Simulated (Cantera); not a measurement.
Charge: 1 mol SrF2, 28 mol H2, 0.19 mol N2, equilibrated at 1248 K and 0.110 Pa.

Cantera equilibrium calculation (NASA polynomials, part measured and part estimated; ideal gas, pure solids and liquids). Candidate condensed phases: Sr, SrF2; 24 gas species. Rates play no part.

Base state: H2 0.986, N2 0.00670, HF 0.00283, SrF2 0.00189, SrF 0.00182, Sr 0.000506, H 0.000442 (mole fractions); condensed: SrF2(s).

Problem. What changes in the equilibrium state with this change: temperature from 1248 K to 1498.15 K?

Solution. 
```json
[
 {"species": "H2", "before": "0.986", "after": "0.912"},
 {"species": "HF", "before": "0.00283", "after": "0.0321"},
 {"species": "SrF", "before": "0.00182", "after": "0.0167"},
 {"species": "H", "before": "0.000442", "after": "0.0157"},
 {"species": "Sr", "before": "0.000506", "after": "0.00769"},
 {"species": "SrF2", "before": "0.00189", "after": "0.00908"},
 {"species": "N2", "before": "0.00670", "after": "0.00635"},
 {"species": "SrF2(s), mol", "before": "0.880", "after": "0"}
]
```
